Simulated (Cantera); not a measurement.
Input: 1 mol Ti(NMe2)4, 1.9 mol NH3, equilibrated at 1850 K and 750 Torr.

Method: chemical equilibrium by Gibbs-energy minimisation in Cantera with the NASA 1993 tables (ideal gas, pure condensed phases). Candidate condensed phases: C, C6H6, C7H8, C8H18, Ti, TiC, TiN; 93 gas species. The feed counts by its element totals alone. TiC: taken at fixed stoichiometry. Equilibrium is a limit: real reactors are often held back by kinetics, nucleation or transport.

Base state: H2 0.832, N2 0.164, HCN 0.00288, H 0.000491, CH4 0.000453, C2H2 (acetylene) 0.000217, HNC 0.000122 (mole fractions); condensed: C(graphite) + TiC(s).

What changes in the equilibrium state with this change: pressure from 750 Torr to 8.25 Torr?


```json
[
 {"species": "H2", "before": "0.832", "after": "0.828"},
 {"species": "N2", "before": "0.164", "after": "0.164"},
 {"species": "H", "before": "0.000491", "after": "0.00467"},
 {"species": "CH4", "before": "0.000453", "after": "4.94e-6"},
 {"species": "C2H2 (acetylene)", "before": "0.000217", "after": "0.000217"},
 {"species": "HCN", "before": "0.00288", "after": "0.00287"},
 {"species": "HNC", "before": "0.000122", "after": "0.000121"},
 {"species": "C(graphite), mol", "before": "6.93", "after": "6.94"},
 {"species": "TiC(s), mol", "before": "1.00", "after": "1.00"}
]
```
